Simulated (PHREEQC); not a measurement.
Part of a PHREEQC output (ion-association model, wateq4f.dat) (species under 1e-09 mol/kgw left out):

```
Initial solution 1.

-----------------------------Solution composition------------------------------

	Elements           Molality       Moles

	Cu(2)             5.700e-03   5.700e-03
	S(6)              5.700e-03   5.700e-03

----------------------------Description of solution----------------------------

                                       pH  =   4.997      Charge balance
                                       pe  =   4.000
                        Activity of water  =   1.000
                 Ionic strength (mol/kgw)  =   1.724e-02
                       Mass of water (kg)  =   1.000e+00
                 Total alkalinity (eq/kg)  =   3.337e-13
                       Temperature (°C)  =  25.00
                  Electrical balance (eq)  =   5.152e-13
 Percent error, 100*(Cat-|An|)/(Cat+|An|)  =   0.00
                               Iterations  =   9
                                  Total H  = 1.110125e+02
                                  Total O  = 5.552903e+01

----------------------------Distribution of species----------------------------

                                               Log       Log       Log    mole V
   Species          Molality    Activity  Molality  Activity     Gamma  cm³/mol

   H+              1.125e-05   1.007e-05    -4.949    -4.997    -0.048      0.00
   OH-             1.136e-09   9.940e-10    -8.944    -9.003    -0.058     (0)
   H2O             5.551e+01   9.998e-01     1.744    -0.000     0.000     18.07
Cu(2)         5.700e-03
   Cu+2            4.299e-03   2.634e-03    -2.367    -2.579    -0.213     (0)
   CuSO4           1.388e-03   1.393e-03    -2.858    -2.856     0.002     (0)
   Cu2(OH)2+2      5.037e-06   2.992e-06    -5.298    -5.524    -0.226     (0)
   CuOH+           2.982e-06   2.615e-06    -5.525    -5.583    -0.057     (0)
   Cu(OH)2         5.403e-07   5.425e-07    -6.267    -6.266     0.002     (0)
S(6)          5.700e-03
   SO4-2           4.310e-03   2.591e-03    -2.366    -2.587    -0.221     (0)
   CuSO4           1.388e-03   1.393e-03    -2.858    -2.856     0.002     (0)
   HSO4-           2.886e-06   2.536e-06    -5.540    -5.596    -0.056     (0)

------------------------------Saturation indices-------------------------------

  Phase               SI** log IAP   log K(298 K,   1 atm)

  Antlerite         1.37      9.66    8.29  Cu3(OH)4SO4
  Brochantite       1.74     17.08   15.34  Cu4(OH)6SO4
  Chalcanthite     -2.53     -5.17   -2.64  CuSO4:5H2O
  Cu(OH)2          -1.23      7.41    8.64  Cu(OH)2
  CuOCuSO4         -9.28      2.25   11.53  CuO:CuSO4
  CuSO4            -8.18     -5.17    3.01  CuSO4
  H2(g)           -17.99    -21.14   -3.15  H2
  H2O(g)           -1.51     -0.00    1.51  H2O
  Langite           0.29     17.08   16.79  Cu4(OH)6SO4:H2O
  O2(g)           -47.20    -50.09   -2.89  O2
  Tenorite         -0.21      7.41    7.62  CuO

**For a gas, SI = log10(fugacity). Fugacity = pressure * phi / 1 atm.
  For ideal gases, phi = 1.
```

**Question.** What share of the S does its main species hold, and what mean charge does dissolved S carry?

**Answer.** SO4-2 holds 76 % of the S; over all its species the charge per S is -1.51.

No solid was allowed to form. The solution is supersaturated, for example in Antlerite, Brochantite, so a real one may precipitate; this is no full list. Species that the database lacks are ignored. Rows of some solids may be left out of the saturation table. The pe isn't typed and stays at its default of 4, so the indices of metals, sulfur and redox gases mean little.
